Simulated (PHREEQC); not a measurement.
PHREEQC input (ion-association model, wateq4f.dat):

```
SOLUTION 1
  temp 20
  units mol/kgw
  pH 7 charge
  N(5) 0.054
  Ni 0.027
  Cl 5.1e-05
  Na 5.1e-05
END
```

Output (species under 1e-12 mol/kgw left out):

```
Initial solution 1.

-----------------------------Solution composition------------------------------

	Elements           Molality       Moles

	Cl                5.100e-05   5.100e-05
	N(5)              5.400e-02   5.400e-02
	Na                5.100e-05   5.100e-05
	Ni                2.700e-02   2.700e-02

----------------------------Description of solution----------------------------

                                       pH  =   5.979      Charge balance
                                       pe  =   4.000
                        Activity of water  =   0.999
                 Ionic strength (mol/kgw)  =   8.105e-02
                       Mass of water (kg)  =   1.000e+00
                 Total alkalinity (eq/kg)  =   6.681e-17
                       Temperature (°C)  =  20.00
                  Electrical balance (eq)  =   1.876e-15
 Percent error, 100*(Cat-|An|)/(Cat+|An|)  =   0.00
                               Iterations  =   5
                                  Total H  = 1.110124e+02
                                  Total O  = 5.566822e+01

----------------------------Distribution of species----------------------------

                                               Log       Log       Log    mole V
   Species          Molality    Activity  Molality  Activity     Gamma  cm³/mol

   H+              1.256e-06   1.049e-06    -5.901    -5.979    -0.078      0.00
   OH-             8.300e-09   6.464e-09    -8.081    -8.189    -0.109     (0)
   H2O             5.551e+01   9.986e-01     1.744    -0.001     0.000     18.05
Cl            5.100e-05
   Cl-             4.968e-05   3.880e-05    -4.304    -4.411    -0.107     (0)
   NiCl+           1.321e-06   1.050e-06    -5.879    -5.979    -0.100     (0)
   NiCl2           1.451e-10   1.479e-10    -9.838    -9.830     0.008     (0)
N(5)          5.400e-02
   NO3-            5.400e-02   4.168e-02    -1.268    -1.380    -0.112     (0)
Na            5.100e-05
   Na+             5.100e-05   4.063e-05    -4.292    -4.391    -0.099     (0)
Ni            2.700e-02
   Ni+2            2.700e-02   1.077e-02    -1.569    -1.968    -0.399     (0)
   NiCl+           1.321e-06   1.050e-06    -5.879    -5.979    -0.100     (0)
   NiOH+           1.246e-06   9.900e-07    -5.905    -6.004    -0.100     (0)
   Ni(OH)2         9.583e-10   9.764e-10    -9.018    -9.010     0.008     (0)
   NiCl2           1.451e-10   1.479e-10    -9.838    -9.830     0.008     (0)

------------------------------Saturation indices-------------------------------

  Phase               SI** log IAP   log K(293 K,   1 atm)

  Bunsenite        -2.76      9.99   12.75  NiO
  H2(g)           -19.96    -23.09   -3.13  H2
  H2O(g)           -1.64     -0.00    1.64  H2O
  Halite          -10.37     -8.80    1.57  NaCl
  Ni(OH)2          -0.43      9.99   10.42  Ni(OH)2
  O2(g)           -44.99    -47.85   -2.85  O2

**For a gas, SI = log10(fugacity). Fugacity = pressure * phi / 1 atm.
  For ideal gases, phi = 1.
```

Precipitation was switched off in this run. Rows of some solids may be left out of the saturation table. The pe isn't typed and stays at its default of 4, so the indices of metals, sulfur and redox gases mean little.
